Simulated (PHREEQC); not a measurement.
Dissolve 130 mmol/kgw NaH2PO4, 2.4 mmol/kgw Na2CO3 and 5.7 mmol/kgw NaCl at 25 °C. Closed to the air; pH follows from the charge balance.

All values are PHREEQC results (ion-association model, phreeqc.dat), not measurements.

```
quantity                    before     after
------------------------  --------  --------
pH                            5.37      5.43
ionic strength (mol/kgw)     0.144     0.144
HPO4-2 (mol/kgw)           0.00418   0.00420
NaHPO4- (mol/kgw)         0.000380  0.000394
H3PO4 (mol/kgw)            5.86e-5   3.94e-5
PO4-3 (mol/kgw)            2.13e-9   1.55e-9
SI of Halite (NaCl)          -4.92     -4.89
```

### Question
Which change was made?
A. Na2CO3 left out
B. temperature from 25 to 60 °C
C. temperature from 25 to 5 °C
D. temperature from 25 to 90 °C
E. temperature from 25 to 65 °C

### Answer
C, temperature from 25 to 5 °C

Precipitation was switched off in this run. Away from 25 °C the constants follow the database's enthalpies or fits; those with neither stay at their 25 °C values.
